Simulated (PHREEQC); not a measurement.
Predominance of Fe at 40 °C: total Fe 2e-06 mol/kgw, in an inert sodium salt; pH is set by adding NaOH or an inert acid, and the ionic strength runs from 0.010 to 0.95 mol/kgw over the map. No CO2 enters from the air. The second axis is log10 of total P in mol/kgw; Fe is present as Fe(3), under 0.21 atm of O2. The run lets Hematite, Strengite precipitate or redissolve, and no other solid.  Each point names the form that holds most of the Fe.

Computed with PHREEQC (ion-association model, wateq4f.dat).

```
log total P | pH from 1 to 13 in steps of 0.75
  -1.2 | B B D A A A A A A A A A A A A A A
  -1.7 | B B D A A A A A A A A A A A A A A
  -2.2 | B B A A A A A A A A A A A A A A A
  -2.7 | B B A A A A A A A A A A A A A A A
  -3.2 | B B A A A A A A A A A A A A A A A
  -3.7 | B A A A A A A A A A A A A A A A A
  -4.2 | C A A A A A A A A A A A A A A A A
  -4.7 | C A A A A A A A A A A A A A A A A
  -5.2 | C A A A A A A A A A A A A A A A A
  -5.7 | C A A A A A A A A A A A A A A A A
  -6.2 | C A A A A A A A A A A A A A A A A
  -6.7 | C A A A A A A A A A A A A A A A A
  -7.2 | C A A A A A A A A A A A A A A A A
```

Key: A = Hematite (solid), B = FeH2PO4+2, C = Fe+3, D = Strengite (solid).

Phases and species missing from the database can't appear, and slow reactions may keep a real system off this map. H3PO4, which wateq4f.dat lacks, is added to it with the constant of phreeqc.dat. At this temperature some constants are extrapolated from 25 °C, and those without enthalpy data are left unchanged.
